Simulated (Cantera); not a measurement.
Cantera run:

```python
import numpy as np
import cantera as ct

gas_names = """
    C CF CF2 CF3 CF4 CH CHF3 CH2 CH2F2 CH3 CH3F CH4 C2 C2F2 C2F4 C2H C2HF C2H2,acetylene C2H2,vinylidene
    C2H3,vinyl C2H4 C2H5 C2H6 C3 C3H3,propargyl C3H4,allene C3H4,propyne C3H4,cyclo- C3H5,allyl
    C3H6,propylene C3H6,cyclo- C3H7,n-propyl C3H7,i-propyl C3H8 C4 C4H2 C4H4,1,3-cyclo- C4H6,butadiene
    C4H6,2-butyne C4H6,cyclo- C4H8,1-butene C4H8,cis2-buten C4H8,tr2-butene C4H8,isobutene C4H8,cyclo-
    C4H9,n-butyl C4H9,i-butyl C4H9,s-butyl C4H9,t-butyl C4H10,isobutane C4H10,n-butane C5 C5H6,1,3cyclo-
    C5H8,cyclo- C5H10,1-pentene C5H10,cyclo- C5H11,pentyl C5H11,t-pentyl C5H12,n-pentane C5H12,i-pentane
    CH3C(CH3)2CH3 C6H2 C6H5,phenyl C6H6 C6H10,cyclo- C6H12,1-hexene C6H12,cyclo- C6H13,n-hexyl
    C7H7,benzyl C7H8 C7H14,1-heptene C7H15,n-heptyl C7H16,n-heptane C8H8,styrene C8H10,ethylbenz
    C8H16,1-octene C8H17,n-octyl C8H18,isooctane C8H18,n-octane C9H19,n-nonyl C10H8,naphthale
    C10H21,n-decyl C12H9,o-bipheny C12H10,bipheny F F2 H HF H2 H2F2 H3F3 H4F4 H5F5 H6F6 H7F7
""".split()
cond_names = """
    C(gr) C6H6(L) C7H8(L) C8H18(L),n-octa
""".split()


def load(file, names, dense=False):
    # The tables refer to 1 bar. Condensed volumes are neglected.
    table = {s.name: s for s in ct.Species.list_from_file(file)}
    out = []
    for n in names:
        d = dict(table[n].input_data)
        d["thermo"] = dict(d["thermo"], **{"reference-pressure": 1e5})
        if dense:
            d["equation-of-state"] = {"model": "constant-volume", "density": "1e6 g/cm^3"}
        out.append(ct.Species.from_dict(d))
    return out


gas = ct.Solution(thermo="ideal-gas", species=load("nasa_gas.yaml", gas_names))
cond = {s.name: ct.Solution(thermo="fixed-stoichiometry", species=[s], name=s.name)
        for s in load("nasa_condensed.yaml", cond_names, dense=True)}
atoms = {
    'CHF3': {'C': 1, 'H': 1, 'F': 3},
    'CH4': {'C': 1, 'H': 4},
    'H2': {'H': 2},
}
top_T = {'C(gr)': 4500}  # K; cautious upper limits of use, not melting points


def equilibrate(T, P, feed):
    n = {}
    for name, mol in feed.items():
        for a, k in atoms[name].items():
            n[a] = n.get(a, 0.0) + k * mol
    gas.TPX = T, P, n
    mass = sum(n.values()) * gas.mean_molecular_weight
    gas.equilibrate("TP")
    valid = [c for c in cond.values() if c.min_temp <= T <= top_T.get(c.name, c.max_temp)]
    mix = ct.Mixture([(gas, mass / gas.mean_molecular_weight)] + [(c, 0.0) for c in valid])
    mix.T, mix.P = T, P
    mix.equilibrate("TP", solver="vcs", rtol=1e-11, max_steps=5000)
    return mix


results = []
feed = {'CHF3': 1, 'CH4': 0.41, 'H2': 0.31}  # mol
for P in [1, 4.2, 18, 75, 320, 1300, 5600, 24000, 100000]:
    for T in [2100, 2250, 2400, 2550, 2700, 2850, 3000, 3150, 3300]:
        mix = equilibrate(T, P, feed)
        results.append((T, P, feed, dict(zip(mix.species_names, mix.species_moles))))

for T, P, feed, n in results:
    print(f"{T:7g} {P:10.4g}  " + (" + ".join(c for c in cond_names if n.get(c, 0) > 1e-12) or "gas only"))
```

It prints:

```
   2100          1  C(gr)
   2250          1  C(gr)
   2400          1  C(gr)
   2550          1  gas only
   2700          1  gas only
   2850          1  gas only
   3000          1  gas only
   3150          1  gas only
   3300          1  gas only
   2100        4.2  C(gr)
   2250        4.2  C(gr)
   2400        4.2  C(gr)
   2550        4.2  C(gr)
   2700        4.2  gas only
   2850        4.2  gas only
   3000        4.2  gas only
   3150        4.2  gas only
   3300        4.2  gas only
   2100         18  C(gr)
   2250         18  C(gr)
   2400         18  C(gr)
   2550         18  C(gr)
   2700         18  C(gr)
   2850         18  gas only
   3000         18  gas only
   3150         18  gas only
   3300         18  gas only
   2100         75  C(gr)
   2250         75  C(gr)
   2400         75  C(gr)
   2550         75  C(gr)
   2700         75  C(gr)
   2850         75  C(gr)
   3000         75  gas only
   3150         75  gas only
   3300         75  gas only
   2100        320  C(gr)
   2250        320  C(gr)
   2400        320  C(gr)
   2550        320  C(gr)
   2700        320  C(gr)
   2850        320  C(gr)
   3000        320  gas only
   3150        320  gas only
   3300        320  gas only
   2100       1300  C(gr)
   2250       1300  C(gr)
   2400       1300  C(gr)
   2550       1300  C(gr)
   2700       1300  C(gr)
   2850       1300  C(gr)
   3000       1300  C(gr)
   3150       1300  gas only
   3300       1300  gas only
   2100       5600  C(gr)
   2250       5600  C(gr)
   2400       5600  C(gr)
   2550       5600  C(gr)
   2700       5600  C(gr)
   2850       5600  C(gr)
   3000       5600  C(gr)
   3150       5600  C(gr)
   3300       5600  gas only
   2100    2.4e+04  C(gr)
   2250    2.4e+04  C(gr)
   2400    2.4e+04  C(gr)
   2550    2.4e+04  C(gr)
   2700    2.4e+04  C(gr)
   2850    2.4e+04  C(gr)
   3000    2.4e+04  C(gr)
   3150    2.4e+04  C(gr)
   3300    2.4e+04  C(gr)
   2100      1e+05  C(gr)
   2250      1e+05  C(gr)
   2400      1e+05  C(gr)
   2550      1e+05  C(gr)
   2700      1e+05  C(gr)
   2850      1e+05  C(gr)
   3000      1e+05  C(gr)
   3150      1e+05  C(gr)
   3300      1e+05  C(gr)
```

Method: chemical equilibrium by Gibbs-energy minimisation in Cantera with the NASA 1993 tables (ideal gas, pure condensed phases).
